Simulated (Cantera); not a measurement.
# Equilibrium for silicon oxide and oxynitride deposition: TEOS + NO

Input: 1 mol TEOS, a varied amount of NO, equilibrated at 0.608 Torr.

Method: chemical equilibrium by Gibbs-energy minimisation in Cantera with the NASA 1993 tables (ideal gas, pure condensed phases). Candidate condensed phases: C, C6H6, C7H8, C8H18, H2O, Si, SiC, SiO2, Si2N2O, Si3N4; 151 gas species. The feed counts by its element totals alone. Mutual solubility and eutectic melting of coexisting phases are not modelled. The tables hold silica as quartz up to 1696 K and as liquid above; real silica turns to tridymite and cristobalite and melts near 1996 K. Equilibrium is a limit: real reactors are often held back by kinetics, nucleation or transport.

Stable condensed phases:

```
T in K \ n(NO) in mol
         0.35 0.47 0.64 0.87  1.2  1.6  2.2    3  4.1  5.5  7.5
   1648     A    A    A    A    A    A    A    A    B    C    C
   1573     A    A    A    A    A    A    A    A    B    C    C
   1498     A    A    A    A    A    A    A    A    D    C    C
   1423     A    A    A    A    A    A    A    A    D    E    C
   1348     A    A    A    A    F    F    G    G    G    E    C
   1273     F    F    F    F    G    G    G    G    G    E    C
   1198     H    H    H    H    H    G    G    G    G    E    C
   1123     I    I    I    I    I    I    I    I    I    I    C
   1048     I    I    I    I    I    I    I    I    I    I    C
    973     I    I    I    I    I    I    I    I    I    I    C
    898     I    I    I    I    I    I    I    I    I    I    C
    823     I    I    I    I    I    I    I    I    I    I    C
```

A: C + SiC; B: SiC; C: SiO2; D: SiC + Si2N2O; E: SiO2 + Si2N2O; F: C + SiC + Si2N2O; G: C + Si2N2O; H: C + SiO2 + Si2N2O; I: C + SiO2.
